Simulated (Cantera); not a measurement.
Premixed flame

A freely propagating, adiabatic, planar premixed flame of 5.65 % C₂H₆, 19.8 % O₂, 74.6 % N₂, unburnt at 425 K and 0.290 bar; mixture-averaged transport, grid criteria slope 0.08 and curve 0.16, no radiation.

Computed with Cantera and GRI-Mech 3.0 (53 species, 325 reactions). Burning velocities carry a grid error of a few per cent, more on coarse grids.

```
z (mm)  T (K)  u (m/s)   x C₂H₆    x O₂    x CH₂O    x NO₂    x HCO    x C₂H
------  -----  -------  -------  ------  --------  -------  -------  -------
-2.98     425    0.904   0.0565   0.198   3.11e-8    <1e-8    <1e-8    <1e-8
-1.99     426    0.907   0.0564   0.197   6.84e-7    <1e-8    <1e-8    <1e-8
-1.49     431    0.920   0.0562   0.196   6.60e-6    <1e-8    <1e-8    <1e-8
-0.993    475     1.02   0.0552   0.192   9.79e-5  5.18e-8    <1e-8    <1e-8
-0.497    865     1.91   0.0418   0.159   0.00133  1.27e-7  4.99e-7    <1e-8
-0.248   1299     2.94   0.0193   0.117   0.00191  3.67e-8  2.02e-5  1.71e-8
0        1694     3.90  0.00147  0.0693  0.000923    <1e-8  9.98e-5  1.22e-6
0.248    1841     4.25  7.18e-6  0.0418  0.000104    <1e-8  2.59e-5  9.91e-7
0.497    1874     4.31    <1e-8  0.0314   4.57e-6    <1e-8  1.44e-6  6.22e-8
0.993    1903     4.35    <1e-8  0.0255   1.01e-8    <1e-8  3.90e-8    <1e-8
1.99     1940     4.42    <1e-8  0.0230     <1e-8    <1e-8  2.82e-8    <1e-8
3.97     1990     4.51    <1e-8  0.0212     <1e-8    <1e-8  2.14e-8    <1e-8
7.95     2056     4.64    <1e-8  0.0191     <1e-8    <1e-8  1.42e-8    <1e-8
```
x: mole fraction of selected species; z is measured from the peak of heat release.

```
Property                      Value
------------------------  ---------
laminar burning velocity  90.3 cm/s
thermal thickness          0.993 mm
peak x(CH₂O)                0.00193
peak x(HCO)                 9.98e-5
peak x(C₂H)                 1.83e-6
grid points                     160
```
